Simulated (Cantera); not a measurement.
Reactions in the system H-N-Nb-O

Standard-state values (1 bar) from the NASA 1993 polynomials, evaluated with Cantera. Values are per mole of reaction as written; species without (g) are pure solids or liquids, kept so even where they would boil at 1 bar. NbO: taken at fixed stoichiometry.

6 NH3(g) + 4 Nb2O5 → 3 N2O(g) + 8 NbO + 9 H2O(g)

```csv
T (K),ΔH° (kJ),ΔS° (J/K),ΔG° (kJ),log10 K,condensed phases
1625,2492.6,920.8,996.2,-32.02,"Nb2O5(s), NbO(s)"
1675,2489.6,919.0,950.2,-29.63,"Nb2O5(s), NbO(s)"
1725,2486.8,917.4,904.3,-27.38,"Nb2O5(s), NbO(s)"
1775,2484.2,915.9,858.5,-25.26,"Nb2O5(s), NbO(s)"
1825,2055.2,675.6,822.2,-23.53,"Nb2O5(l), NbO(s)"
1875,2041.2,668.1,788.6,-21.97,"Nb2O5(l), NbO(s)"
1925,2027.3,660.8,755.4,-20.50,"Nb2O5(l), NbO(s)"
1975,2013.7,653.8,722.5,-19.11,"Nb2O5(l), NbO(s)"
2025,2000.3,647.1,690.0,-17.80,"Nb2O5(l), NbO(s)"
2075,1987.2,640.7,657.8,-16.56,"Nb2O5(l), NbO(s)"
2125,1974.2,634.5,625.9,-15.38,"Nb2O5(l), NbO(s)"
```
